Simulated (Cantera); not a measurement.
A Cantera script and what it prints.

```python
import numpy as np
import cantera as ct

gas_names = """
    C2H5OH H2O
""".split()
cond_names = """
    NaOH(a) NaOH(L) C(gr) Na(cr) Na(L)
""".split()


def load(file, names, dense=False):
    # The tables refer to 1 bar. Condensed volumes are neglected.
    table = {s.name: s for s in ct.Species.list_from_file(file)}
    out = []
    for n in names:
        d = dict(table[n].input_data)
        d["thermo"] = dict(d["thermo"], **{"reference-pressure": 1e5})
        if dense:
            d["equation-of-state"] = {"model": "constant-volume", "density": "1e6 g/cm^3"}
        out.append(ct.Species.from_dict(d))
    return out


species = {s.name: s for s in load("nasa_gas.yaml", gas_names) + load("nasa_condensed.yaml", cond_names)}
# Each term lists the table entries of one substance; the one whose range holds T is used.
reactions = {
    'C2H5OH(g) + 4 NaOH = 5 H2O(g) + 2 C + 4 Na':
        [(-1, ['C2H5OH']), (-4, ['NaOH(a)', 'NaOH(L)']), (5, ['H2O']), (2, ['C(gr)']), (4, ['Na(cr)', 'Na(L)'])],
}


def pick(names, T):
    return next(species[n] for n in names if species[n].thermo.min_temp <= T <= species[n].thermo.max_temp)


results = []
for label, terms in reactions.items():
    print(label)
    print("     T/K   dH/kJ  dS/(J/K)   dG/kJ   log10 K")
    for T in [300, 850, 1000, 1150, 1300, 1450]:
        used = [(nu, pick(names, T)) for nu, names in terms]
        dH = sum(nu * s.thermo.h(T) for nu, s in used) / 1e6
        dS = sum(nu * s.thermo.s(T) for nu, s in used) / 1e3
        dG = dH - T * dS / 1e3
        logK = -dG * 1e6 / (ct.gas_constant * T * np.log(10))
        results.append((label, T, dH, dS, dG, logK, [s.name for _, s in used]))
        print(f"{T:8g} {dH:8.1f} {dS:8.1f} {dG:8.1f} {logK:8.2f}")
```

Output:

```
C2H5OH(g) + 4 NaOH = 5 H2O(g) + 2 C + 4 Na
     T/K   dH/kJ  dS/(J/K)   dG/kJ   log10 K
     300    729.2    621.6    542.7   -94.49
     850    639.7    485.9    226.7   -13.93
    1000    622.4    467.2    155.2    -8.11
    1150    606.0    451.9     86.3    -3.92
    1300    591.0    439.6     19.5    -0.78
    1450    577.8    430.0    -45.7     1.65
```

Source: NASA polynomial tables (part measured, part estimated), evaluated in Cantera. Condensed species are held in their standard states even where they would react or evaporate.
